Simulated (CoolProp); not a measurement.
The fluid at 451.09 K and 0.132 MPa flows at 1.4 m/s in a round tube of 6 mm bore and 45 µm roughness, fully developed (64/Re and Nu = 3.66 if laminar; Colebrook and Gnielinski if turbulent). The same conditions are run with several fluids, on thermodynamics alone (safety and materials aside).

Values from CoolProp's reference Helmholtz-energy equation of state of each fluid (ethane: Bücker 2006; CHF3 (R23): Penoncello 2003; nitrogen: Span 2000; n-octane: Beckmüller 2019).

```json
[
 {"fluid": "ethane", "Reynolds number": "657", "Darcy friction factor": "0.0974", "pressure drop (Pa/m)": "16.9", "heat-transfer coefficient (W/(m² K))": "27.3", "mass flow (kg/h)": "0.151"},
 {"fluid": "CHF3 (R23)", "Reynolds number": "957", "Darcy friction factor": "0.0668", "pressure drop (Pa/m)": "27.0", "heat-transfer coefficient (W/(m² K))": "13.3", "mass flow (kg/h)": "0.352"},
 {"fluid": "nitrogen", "Reynolds number": "342", "Darcy friction factor": "0.187", "pressure drop (Pa/m)": "30.2", "heat-transfer coefficient (W/(m² K))": "22.0", "mass flow (kg/h)": "0.140"},
 {"fluid": "n-octane", "Reynolds number": "4150", "Darcy friction factor": "0.0466", "pressure drop (Pa/m)": "32.1", "heat-transfer coefficient (W/(m² K))": "72.1", "mass flow (kg/h)": "0.600"}
]
```

Transport values come from each fluid's own correlations.
